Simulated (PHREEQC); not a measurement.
Solution (25 °C): 0.031 mol/kgw HCl, 0.0016 mol/kgw CuSO4 and 0.11 mol/kgw NiSO4. Closed to the air; pH follows from the charge balance.

Computed with PHREEQC (ion-association model, wateq4f.dat).

Task: Give the saturation index SI = log(IAP/K) of Chalcanthite (CuSO4:5H2O), Morenosite (NiSO4:7H2O), before anything precipitates. Which could form?

Result: Chalcanthite -2.82; Morenosite -1.27. All of them are undersaturated. (pH 1.99.)

A positive SI says that a solid can form, not how fast.
